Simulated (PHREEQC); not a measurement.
0.12 g of hydrous ferric oxide (600 m²/g; 0.2 weak and 0.005 strong sites per Fe, Dzombak-Morel constants, diffuse double layer) in 1 kg of water with 0.3 mol/kgw of an inert sodium salt and 3.1e-06 mol/kgw NaAsO2 and 9.1e-05 mol/kgw MnCl2, at 25 °C; the pH is set by adding NaOH or the inert anion's acid. No oxygen is let in. No CO2 enters from the air. No solid was allowed to form.

The series has 13 steps of pH, from 4 to 12.

Model: ion-association model, wateq4f.dat, run in PHREEQC.

**Question.** Near which pH is half of the As sorbed, and on which side is more sorbed?

**Answer.** Near pH 10.1, with more sorbed at lower pH.

**Question.** Near which pH is half of the Mn sorbed, and on which side is more sorbed?

**Answer.** Near pH 8.0, with more sorbed at higher pH.

**Question.** At which pH does the surface charge pass through zero?

**Answer.** Near pH 8.8.

Along this series the solution becomes supersaturated in solids that the run did not let form, among them Pyrochroite.
